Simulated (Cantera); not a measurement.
Input: 1 mol SiH₄, a varied amount of NO, equilibrated at 49.0 Pa.

Equilibrium computed with Cantera from the NASA thermochemical tables; the gas is ideal and each condensed phase is pure. Candidate condensed phases: H₂O, Si, SiO₂, Si₂N₂O, Si₃N₄; 35 gas species. The tables hold silica as quartz up to 1696 K and as liquid above; real silica turns to tridymite and cristobalite and melts near 1996 K. Kinetics and transport are ignored.

Stable condensed phases, one row left out:

```
T in °C \ n(NO) in mol
         1.1 1.5 2.2 3.1 4.5 6.5 9.3
   1875    A   A   A   A   B   B   A
   1775    A   A   B   B   B   B   B
   1725    A   A   B   B   B   B   B
   1675    A   B   B   B   B   B   B
   1625    A   B   B   B   B   B   B
   1575    B   B   B   B   B   B   B
   1525    B   B   B   B   B   B   B
   1475    B   B   B   B   B   B   B
   1425    B   B   B   B   B   B   B
   1375    B   B   B   B   B   B   B
   1325    B   B   B   B   B   B   B
   1275    B   B   B   B   B   B   B
```

A: gas only; B: SiO₂.

Task: Give the row for 1825 °C.

Result: 1.1: gas only; 1.5: gas only; 2.2: gas only; 3.1: SiO₂; 4.5: SiO₂; 6.5: SiO₂; 9.3: SiO₂.
